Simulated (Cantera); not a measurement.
Source: NASA polynomial tables (part measured, part estimated), evaluated in Cantera. Values are per mole of reaction as written; species without (g) are pure solids or liquids, kept so even where they would boil at 1 bar. NbO: taken at fixed stoichiometry.

H2O2(g) + Nb → NbO + H2O(g)

| T (K) | ΔH° (kJ) | ΔS° (J/K) | ΔG° (kJ) | log10 K |
|---|---|---|---|---|
| 300 | ___ | ___ | ___ | ___ |
| 698 | -523.1 | -31.4 | -501.2 | 37.50 |
| 798 | ___ | ___ | ___ | ___ |
| 898 | -522.6 | -30.8 | -494.9 | 28.79 |
| 998 | -522.4 | -30.6 | -491.9 | 25.74 |
| 1098 | -522.1 | -30.3 | -488.8 | 23.25 |
| 1198 | -521.8 | -30.1 | -485.8 | 21.18 |

**Question.** What belongs in the gaps?

**Answer.** 
- 300, ΔH° (kJ): -525.2
- 300, ΔS° (J/K): -36.1
- 300, ΔG° (kJ): -514.3
- 300, log10 K: 89.55
- 798, ΔH° (kJ): -522.8
- 798, ΔS° (J/K): -31.1
- 798, ΔG° (kJ): -498.0
- 798, log10 K: 32.60
